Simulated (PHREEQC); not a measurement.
Predominance of Fe at 25 °C: total Fe 3e-07 mol/kgw, S(6) 0.006, Br 0.0028, in an inert sodium salt; pH is set by adding NaOH or an inert acid, and the ionic strength runs from 0.13 to 0.27 mol/kgw over the map. No CO2 enters from the air. The second axis is pe, inside the stability field of water, with full redox equilibrium; S(-2) is shut off. Solids allowed: Hematite, Jarosite-Na, Melanterite, Magnetite. Others were left out.  Each point names the form that holds most of the Fe.

All values are PHREEQC results (ion-association model, wateq4f.dat), not measurements.

Question: At pe = 14, how does the predominant form change with pH (grid from 1 to 6, step 1)?

Answer: Fe+3 at pH 1; FeSO4+ at pH 2; Hematite (solid) at pH 3 to 6.

Question: At pe = 0.5, how does the predominant form change with pH (grid from 1 to 13, step 1)?

Answer: Fe+2 at pH 1 to 5; Hematite (solid) at pH 6 to 13.

Phases and species missing from the database can't appear, and slow reactions may keep a real system off this map.  Solid Fe(OH)2 and iron metal are not in the database. Bromine and chlorine redox is not in the database.
